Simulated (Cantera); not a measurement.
Input (Python, Cantera) and output of one run.

```python
import numpy as np
import cantera as ct

gas_names = """
    H HCL H2 Fe2CL6
""".split()
cond_names = """
    FeCL3(s) FeCL3(L) FeCL2(s) FeCL2(L) Fe(a) Fe(c) Fe(d) Fe(L)
""".split()


# ... load() reads the species with a 1 bar reference pressure and builds the phases ...
species = {s.name: s for s in load("nasa_gas.yaml", gas_names) + load("nasa_condensed.yaml", cond_names)}
# Each term lists the table entries of one substance; the one whose range holds T is used.
reactions = {
    'H(g) + FeCl3 = FeCl2 + HCl(g)':
        [(-1, ['H']), (-1, ['FeCL3(s)', 'FeCL3(L)']), (1, ['FeCL2(s)', 'FeCL2(L)']), (1, ['HCL'])],
    '2 FeCl2 + 2 HCl(g) = H2(g) + 2 FeCl3':
        [(-2, ['FeCL2(s)', 'FeCL2(L)']), (-2, ['HCL']), (1, ['H2']), (2, ['FeCL3(s)', 'FeCL3(L)'])],
    'Fe2Cl6(g) + 3 H2(g) = 2 Fe + 6 HCl(g)':
        [(-1, ['Fe2CL6']), (-3, ['H2']), (2, ['Fe(a)', 'Fe(c)', 'Fe(d)', 'Fe(L)']), (6, ['HCL'])],
}


def pick(names, T):
    return next(species[n] for n in names if species[n].thermo.min_temp <= T <= species[n].thermo.max_temp)


results = []
for label, terms in reactions.items():
    print(label)
    print("     T/K   dH/kJ  dS/(J/K)   dG/kJ   log10 K")
    for T in [300, 473, 498, 523, 548, 573, 598, 623, 648]:
        used = [(nu, pick(names, T)) for nu, names in terms]
        dH = sum(nu * s.thermo.h(T) for nu, s in used) / 1e6
        dS = sum(nu * s.thermo.s(T) for nu, s in used) / 1e3
        dG = dH - T * dS / 1e3
        logK = -dG * 1e6 / (ct.gas_constant * T * np.log(10))
        results.append((label, T, dH, dS, dG, logK, [s.name for _, s in used]))
        print(f"{T:8g} {dH:8.1f} {dS:8.1f} {dG:8.1f} {logK:8.2f}")
```

It prints:

```
H(g) + FeCl3 = FeCl2 + HCl(g)
     T/K   dH/kJ  dS/(J/K)   dG/kJ   log10 K
     300   -252.8     47.7   -267.1    46.50
     473   -255.9     39.8   -274.7    30.34
     498   -256.6     38.3   -275.7    28.91
     523   -257.3     36.8   -276.6    27.63
     548   -258.1     35.4   -277.5    26.45
     573   -258.9     34.0   -278.4    25.38
     598   -303.0    -42.4   -277.6    24.25
     623   -304.1    -44.1   -276.6    23.19
     648   -305.1    -45.8   -275.4    22.20
2 FeCl2 + 2 HCl(g) = H2(g) + 2 FeCl3
     T/K   dH/kJ  dS/(J/K)   dG/kJ   log10 K
     300     69.5   -194.3    127.8   -22.25
     473     73.6   -184.0    160.7   -17.74
     498     74.7   -181.8    165.2   -17.33
     523     75.9   -179.4    169.7   -16.95
     548     77.2   -177.0    174.2   -16.60
     573     78.5   -174.8    178.6   -16.28
     598    166.3    -22.5    179.8   -15.70
     623    168.1    -19.6    180.3   -15.12
     648    169.9    -16.8    180.8   -14.57
Fe2Cl6(g) + 3 H2(g) = 2 Fe + 6 HCl(g)
     T/K   dH/kJ  dS/(J/K)   dG/kJ   log10 K
     300    100.5    246.9     26.4    -4.60
     473     94.4    230.9    -14.8     1.63
     498     93.6    229.2    -20.6     2.16
     523     92.8    227.7    -26.3     2.62
     548     92.1    226.3    -31.9     3.04
     573     91.4    225.0    -37.6     3.43
     598     90.7    223.9    -43.2     3.77
     623     90.0    222.8    -48.8     4.09
     648     89.4    221.8    -54.3     4.38
```

Standard-state values (1 bar) from the NASA 1993 polynomials, evaluated with Cantera. Condensed species are held in their standard states even where they would react or evaporate.
